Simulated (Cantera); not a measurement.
Cantera run:

```python
import numpy as np
import cantera as ct

gas_names = [...]  # 95 gases of nasa_gas.yaml made of C, F, H
cond_names = """
    C(gr) C6H6(L) C7H8(L) C8H18(L),n-octa
""".split()


# ... load() reads the species with a 1 bar reference pressure and builds the phases ...
atoms = {
    'C2F6': {'C': 2, 'F': 6},
    'CH4': {'C': 1, 'H': 4},
}
top_T = {'C(gr)': 4500}  # K; cautious upper limits of use, not melting points


# ... equilibrate(T, P, feed) seeds the gas with the atoms and calls Mixture.equilibrate('TP', solver="vcs", rtol=1e-11, max_steps=5000) ...
results = []
feed = {'C2F6': 1, 'CH4': 0.01}  # mol
P = 10000  # Pa
for T in [2098, 2198, 2298, 2398, 2498, 2598, 2698, 2798, 2898, 2998]:
    mix = equilibrate(T, P, feed)
    results.append((T, P, feed, dict(zip(mix.species_names, mix.species_moles))))
    x = sorted(zip(gas.X, gas.species_names), reverse=True)
    print(f"T = {T:g} K  P = {P:g} Pa  gas = {mix.phase_moles(0):.4g} mol")
    print("   x: " + "  ".join(f"{s} {v:.3e}" for v, s in x if v > 1e-05))
    print("   condensed (mol): " + ("  ".join(f"{mix.phase(i).name} {mix.phase_moles(i):.4g}"
          for i in range(1, mix.n_phases) if mix.phase_moles(i) > 1e-12) or "none"))
```

It prints:

```
T = 2098 K  P = 10000 Pa  gas = 1.609 mol
   x: CF4 8.796e-01  CF2 7.159e-02  HF 2.485e-02  F 1.499e-02  CF3 8.812e-03  CF 1.102e-04  C2F4 1.143e-05
   condensed (mol): C(gr) 0.4647
T = 2198 K  P = 10000 Pa  gas = 1.697 mol
   x: CF4 7.894e-01  CF2 1.386e-01  F 3.337e-02  HF 2.357e-02  CF3 1.458e-02  CF 3.753e-04  C2F4 2.109e-05
   condensed (mol): C(gr) 0.4098
T = 2298 K  P = 10000 Pa  gas = 1.86 mol
   x: CF4 6.476e-01  CF2 2.407e-01  F 6.759e-02  HF 2.151e-02  CF3 2.141e-02  CF 1.118e-03  C2F4 3.341e-05  C2F2 1.008e-05
   condensed (mol): C(gr) 0.316
T = 2398 K  P = 10000 Pa  gas = 2.142 mol
   x: CF4 4.598e-01  CF2 3.676e-01  F 1.240e-01  CF3 2.696e-02  HF 1.867e-02  CF 2.917e-03  C2F4 4.333e-05  C2F2 2.442e-05
   condensed (mol): C(gr) 0.1734
T = 2498 K  P = 10000 Pa  gas = 2.574 mol
   x: CF2 4.811e-01  CF4 2.646e-01  F 2.042e-01  CF3 2.786e-02  HF 1.554e-02  CF 6.628e-03  C2F2 4.887e-05  C2F4 4.340e-05
   condensed (mol): C(gr) 0.001178
T = 2598 K  P = 10000 Pa  gas = 3.106 mol
   x: CF2 4.773e-01  F 3.401e-01  CF4 1.359e-01  CF3 2.337e-02  HF 1.288e-02  CF 1.042e-02  C2F2 5.045e-05  C2F4 2.611e-05
   condensed (mol): none
T = 2698 K  P = 10000 Pa  gas = 3.659 mol
   x: CF2 4.667e-01  F 4.400e-01  CF4 4.708e-02  CF 1.935e-02  CF3 1.579e-02  HF 1.093e-02  C2F2 7.757e-05  C3 3.883e-05  C 1.590e-05  C2F4 1.587e-05
   condensed (mol): none
T = 2798 K  P = 10000 Pa  gas = 4.024 mol
   x: F 4.973e-01  CF2 4.332e-01  CF 3.659e-02  CF4 1.322e-02  HF 9.935e-03  CF3 9.259e-03  C3 3.081e-04  C2F2 1.314e-04  C 6.447e-05  C2 3.007e-05
   condensed (mol): C(gr) 0.02383
T = 2898 K  P = 10000 Pa  gas = 4.397 mol
   x: F 5.821e-01  CF2 3.444e-01  CF 5.406e-02  HF 9.087e-03  CF3 5.018e-03  CF4 3.772e-03  C3 1.011e-03  C 1.855e-04  C2F2 1.432e-04  C2 1.006e-04  C5 1.343e-05  H 1.040e-05
   condensed (mol): C(gr) 0.2026
T = 2998 K  P = 10000 Pa  gas = 4.751 mol
   x: F 6.506e-01  CF2 2.584e-01  CF 7.495e-02  HF 8.398e-03  C3 3.054e-03  CF3 2.540e-03  CF4 1.013e-03  C 4.973e-04  C2 3.101e-04  C2F2 1.442e-04  C5 5.556e-05  H 1.961e-05  C4 1.026e-05
   condensed (mol): C(gr) 0.3573
```

Cantera equilibrium calculation (NASA polynomials, part measured and part estimated; ideal gas, pure solids and liquids). The feed counts by its element totals alone. The tables' values for C2F4 are old estimates; treat these amounts as uncertain. Gases not in the tables: C2F6 and larger saturated fluorocarbons.
